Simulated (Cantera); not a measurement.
Input: 1 mol CF₄, 0.25 mol F₂, 0.083 mol H₂, equilibrated at 2723 K and 0.100 bar.

Equilibrium computed with Cantera from the NASA thermochemical tables; the gas is ideal and each condensed phase is pure. Gases not in the tables: C₂F₆ and larger saturated fluorocarbons. Rates play no part.

| species | before | after |
|---|---|---|
| F | 0.642 | 0.528 |
| CF₄ | 0.0371 | 0.199 |
| CF₂ | 0.251 | 0.182 |
| CF₃ | 0.0107 | 0.0210 |
| HF | 0.0510 | 0.0672 |
| C₂F₂ | 1.33e-5 | 3.15e-6 |
| CF | 0.00883 | 0.00236 |
| F₂ | 1.28e-5 | 2.86e-5 |
| H | 1.09e-5 | 5.27e-6 |
Gas species are given as mole fractions.

Problem. What was changed between the two runs?
A) pressure from 0.100 bar to 0.330 bar
B) H₂ from 0.083 to 0.38 mol
C) temperature from 2723 K to 1100 K
D) H₂ from 0.083 to 5.9 mol

Solution. A, pressure from 0.100 bar to 0.330 bar
